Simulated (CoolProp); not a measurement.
A single-stage vapour-compression cycle with the fluid: evaporating at 222.15 K (dew point), condensing at 259.15 K (bubble point), superheat 2 K, subcooling 2 K, compressor efficiency 0.75, no pressure losses. The same conditions are run with several fluids, on thermodynamics alone (safety and materials aside).

Values from CoolProp's reference Helmholtz-energy equation of state of each fluid (CH3F (R41): Lemmon 2006; R22: Kamei 1995; 1-butene: Lemmon 2005; CH2F2 (R32): Tillner-Roth 1997; R227EA: Lemmon 2016; R142b: Lemmon 2006).

| fluid | cooling COP | pressure ratio | discharge temperature (K) | refrigerating effect (kJ/kg) | volumetric capacity (kJ/m³) |
|---|---|---|---|---|---|
| CH3F (R41) | 3.72 | 3.67 | 321.6 | 370 | 2780 |
| R22 | 3.94 | 5.01 | 311.4 | 203 | 590 |
| 1-butene | 4.04 | 6.33 | 291.4 | 362 | 129 |
| CH2F2 (R32) | 3.84 | 4.83 | 332.5 | 326 | 994 |
| R227EA | 3.85 | 6.58 | 267.1 | 110 | 174 |
| R142b | 4.03 | 6.53 | 293.2 | 205 | 142 |
